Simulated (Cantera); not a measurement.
Input (Python, Cantera) and output of one run.

```python
import numpy as np
import cantera as ct

gas_names = """
    H HNO HNO2 HNO3 HO2 H2 H2O H2O2 N NH NH2 NH3 NH2OH NO NO2 NO3 N2 N2H2 N2H4 N2O O OH O2 O3 Si SiH
    SiH2 SiH3 SiH4 SiN SiO SiO2 Si2 Si2N Si3
""".split()
cond_names = """
    H2O(s) H2O(L) Si(cr) Si(L) SiO2(Lqz) SiO2(hqz) SiO2(L) Si2N2O(s) Si3N4(a)
""".split()


# ... load() reads the species with a 1 bar reference pressure and builds the phases ...
atoms = {
    'Si3N4': {'Si': 3, 'N': 4},
    'H2O': {'H': 2, 'O': 1},
}
top_T = {'Si2N2O(s)': 2100, 'Si3N4(a)': 2400}  # K; cautious upper limits of use, not melting points


# ... equilibrate(T, P, feed) seeds the gas with the atoms and calls Mixture.equilibrate('TP', solver="vcs", rtol=1e-11, max_steps=5000) ...
results = []
P = 10000  # Pa
for T in [1000, 1100, 1200, 1300, 1400, 1500, 1600, 1700, 1800, 1900, 2000, 2100]:
    for m in [0.62, 1, 1.7, 2.9, 4.9, 8.3, 14, 23]:
        feed = {'Si3N4': 1, 'H2O': m}  # mol
        mix = equilibrate(T, P, feed)
        results.append((T, P, feed, dict(zip(mix.species_names, mix.species_moles))))

for T, P, feed, n in results:
    print(f"{T:7g} {feed['H2O']:10.4g}  " + (" + ".join(c for c in cond_names if n.get(c, 0) > 1e-12) or "gas only"))
```

Result:

```
   1000       0.62  Si2N2O(s) + Si3N4(a)
   1000          1  Si2N2O(s) + Si3N4(a)
   1000        1.7  SiO2(hqz) + Si2N2O(s)
   1000        2.9  SiO2(hqz) + Si2N2O(s)
   1000        4.9  SiO2(hqz) + Si2N2O(s)
   1000        8.3  SiO2(hqz)
   1000         14  SiO2(hqz)
   1000         23  SiO2(hqz)
   1100       0.62  Si2N2O(s) + Si3N4(a)
   1100          1  Si2N2O(s) + Si3N4(a)
   1100        1.7  SiO2(hqz) + Si2N2O(s)
   1100        2.9  SiO2(hqz) + Si2N2O(s)
   1100        4.9  SiO2(hqz) + Si2N2O(s)
   1100        8.3  SiO2(hqz)
   1100         14  SiO2(hqz)
   1100         23  SiO2(hqz)
   1200       0.62  Si2N2O(s) + Si3N4(a)
   1200          1  Si2N2O(s) + Si3N4(a)
   1200        1.7  SiO2(hqz) + Si2N2O(s)
   1200        2.9  SiO2(hqz) + Si2N2O(s)
   1200        4.9  SiO2(hqz) + Si2N2O(s)
   1200        8.3  SiO2(hqz)
   1200         14  SiO2(hqz)
   1200         23  SiO2(hqz)
   1300       0.62  Si2N2O(s) + Si3N4(a)
   1300          1  Si2N2O(s) + Si3N4(a)
   1300        1.7  SiO2(hqz) + Si2N2O(s)
   1300        2.9  SiO2(hqz) + Si2N2O(s)
   1300        4.9  SiO2(hqz) + Si2N2O(s)
   1300        8.3  SiO2(hqz)
   1300         14  SiO2(hqz)
   1300         23  SiO2(hqz)
   1400       0.62  Si2N2O(s) + Si3N4(a)
   1400          1  Si2N2O(s) + Si3N4(a)
   1400        1.7  SiO2(hqz) + Si2N2O(s)
   1400        2.9  SiO2(hqz) + Si2N2O(s)
   1400        4.9  SiO2(hqz) + Si2N2O(s)
   1400        8.3  SiO2(hqz)
   1400         14  SiO2(hqz)
   1400         23  SiO2(hqz)
   1500       0.62  Si2N2O(s) + Si3N4(a)
   1500          1  Si2N2O(s) + Si3N4(a)
   1500        1.7  SiO2(hqz) + Si2N2O(s)
   1500        2.9  SiO2(hqz) + Si2N2O(s)
   1500        4.9  SiO2(hqz) + Si2N2O(s)
   1500        8.3  SiO2(hqz)
   1500         14  SiO2(hqz)
   1500         23  SiO2(hqz)
   1600       0.62  Si2N2O(s) + Si3N4(a)
   1600          1  Si2N2O(s) + Si3N4(a)
   1600        1.7  SiO2(hqz) + Si2N2O(s)
   1600        2.9  SiO2(hqz) + Si2N2O(s)
   1600        4.9  SiO2(hqz) + Si2N2O(s)
   1600        8.3  SiO2(hqz)
   1600         14  SiO2(hqz)
   1600         23  SiO2(hqz)
   1700       0.62  Si2N2O(s) + Si3N4(a)
   1700          1  Si2N2O(s) + Si3N4(a)
   1700        1.7  SiO2(L) + Si2N2O(s)
   1700        2.9  SiO2(L) + Si2N2O(s)
   1700        4.9  SiO2(L) + Si2N2O(s)
   1700        8.3  SiO2(L)
   1700         14  SiO2(L)
   1700         23  SiO2(L)
   1800       0.62  Si2N2O(s) + Si3N4(a)
   1800          1  Si2N2O(s) + Si3N4(a)
   1800        1.7  SiO2(L) + Si2N2O(s)
   1800        2.9  SiO2(L) + Si2N2O(s)
   1800        4.9  SiO2(L) + Si2N2O(s)
   1800        8.3  SiO2(L)
   1800         14  SiO2(L)
   1800         23  SiO2(L)
   1900       0.62  Si(L) + Si2N2O(s) + Si3N4(a)
   1900          1  Si(L) + Si2N2O(s) + Si3N4(a)
   1900        1.7  Si2N2O(s)
   1900        2.9  SiO2(L) + Si2N2O(s)
   1900        4.9  SiO2(L)
   1900        8.3  SiO2(L)
   1900         14  SiO2(L)
   1900         23  SiO2(L)
   2000       0.62  Si(L) + Si2N2O(s)
   2000          1  Si(L) + Si2N2O(s)
   2000        1.7  Si(L) + Si2N2O(s)
   2000        2.9  Si2N2O(s)
   2000        4.9  SiO2(L)
   2000        8.3  SiO2(L)
   2000         14  SiO2(L)
   2000         23  SiO2(L)
   2100       0.62  Si(L)
   2100          1  Si(L)
   2100        1.7  Si(L)
   2100        2.9  Si(L)
   2100        4.9  SiO2(L)
   2100        8.3  SiO2(L)
   2100         14  SiO2(L)
   2100         23  SiO2(L)
```

Equilibrium computed with Cantera from the NASA thermochemical tables; the gas is ideal and each condensed phase is pure. Mutual solubility and eutectic melting of coexisting phases are not modelled. The tables hold silica as quartz up to 1696 K and as liquid above; real silica turns to tridymite and cristobalite and melts near 1996 K.
